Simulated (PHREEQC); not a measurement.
Solution (25 °C): 0.015 mol/kgw NH4HF2, 0.00051 mol/kgw (NH4)2SiF6, 0.048 mol/kgw H3PO4 and 0.29 mol/kgw HCl. It is in equilibrium with CO2 at log p = -3.4 (atm). Otherwise closed; pH follows from the charge balance.

The numbers come from PHREEQC with the ion-association model, phreeqc.dat.

Question: The ionic strength comes out as 0.294 mol/kgw. What activity coefficients do Cl-, H2PO4-, SiF6-2, NH4+, H+ get?

Answer: Cl- 0.69, H2PO4- 0.72, SiF6-2 0.26, NH4+ 0.64, H+ 0.78.

Precipitation was switched off in this run. SiF6-2 is the database's only silicon fluoride.
